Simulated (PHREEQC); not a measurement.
PHREEQC input (ion-association model, phreeqc.dat):

```
SOLUTION 1
  temp 25
  units mol/kgw
  pH 7 charge
  P 0.065039
  Na 0.057078
  Cl 0.057
END
```

Output (species under 1e-12 mol/kgw left out):

```
Initial solution 1.

-----------------------------Solution composition------------------------------

	Elements           Molality       Moles

	Cl                5.700e-02   5.700e-02
	Na                5.708e-02   5.708e-02
	P                 6.504e-02   6.504e-02

----------------------------Description of solution----------------------------

                                       pH  =   1.752      Charge balance
                                       pe  =   4.000
    Specific Conductance (µS/cm,  25°C)  = 12954
                        Density (g/cm³)  =   1.00295
                               Volume (L)  =   1.00673
                        Activity of water  =   0.997
                 Ionic strength (mol/kgw)  =   7.828e-02
                       Mass of water (kg)  =   1.000e+00
                 Total alkalinity (eq/kg)  =  -6.496e-02
                       Temperature (°C)  =  25.00
                  Electrical balance (eq)  =  -4.616e-15
 Percent error, 100*(Cat-|An|)/(Cat+|An|)  =  -0.00
                               Iterations  =  11
                                  Total H  = 1.112075e+02
                                  Total O  = 5.576637e+01

----------------------------Distribution of species----------------------------

                                               Log       Log       Log    mole V
   Species          Molality    Activity  Molality  Activity     Gamma  cm³/mol

   H+              2.120e-02   1.771e-02    -1.674    -1.752    -0.078      0.00
   H2O             5.551e+01   9.966e-01     1.744    -0.001     0.000     18.07
Cl            5.700e-02
   Cl-             5.700e-02   4.469e-02    -1.244    -1.350    -0.106     18.31
Na            5.708e-02
   Na+             5.708e-02   4.561e-02    -1.244    -1.341    -0.097     -1.14
   NaHPO4-         6.634e-09   5.326e-09    -8.178    -8.274    -0.095     39.15
P             6.504e-02
   H3PO4           4.376e-02   4.455e-02    -1.359    -1.351     0.008     47.41
   H2PO4-          2.128e-02   1.708e-02    -1.672    -1.767    -0.095     33.53
   HPO4-2          1.474e-07   5.989e-08    -6.832    -7.223    -0.391      7.65
   NaHPO4-         6.634e-09   5.326e-09    -8.178    -8.274    -0.095     39.15

------------------------------Saturation indices-------------------------------

  Phase               SI** log IAP   log K(298 K,   1 atm)

  H2(g)           -11.55    -14.65   -3.10  H2
  H2O(g)           -1.50     -0.00    1.50  H2O
  Halite           -4.26     -2.69    1.57  NaCl
  O2(g)           -60.18    -63.08   -2.89  O2

**For a gas, SI = log10(fugacity). Fugacity = pressure * phi / 1 atm.
  For ideal gases, phi = 1.
```

No solid was allowed to form. Complexes and solids missing from the database can't appear. Rows of some solids may be left out of the saturation table. The pe isn't typed and stays at its default of 4, so the indices of metals, sulfur and redox gases mean little.
